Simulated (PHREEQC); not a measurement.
## Reverse-osmosis reject

A made-up water analysis in mmol/kgw, 25 °C, pH 7.1, pe 2.9:

| constituent | mmol/kgw |
|---|---|
| Na | 7.64 |
| K | 0.371 |
| Ca | 23.8 |
| Mg | 1.29 |
| Cl | 16.3 |
| S(6) | 6.18 |
| Alkalinity (meq/kgw) | 5.86 |
| Ba | 0.0108 |
| Fe(2) | 0.421 |
| Mn(2) | 0.227 |

Cl is adjusted to close the charge balance.
Valence states are taken as typed.

All values are PHREEQC results (ion-association model, wateq4f.dat), not measurements.

No solid was allowed to form.

Problem. Predict the ionic strength.

Solution. ionic strength 0.0793 mol/kgw.

Problem. In which forms is S present?

Solution. SO4-2 57 %, CaSO4 39 %, MgSO4 2.5 %, NaSO4- 0.9 %, FeSO4 0.5 % of the S.

The solution is supersaturated, for example in Siderite, Barite, so a real one may precipitate; this is no full list. Complexes and solids missing from the database can't appear.
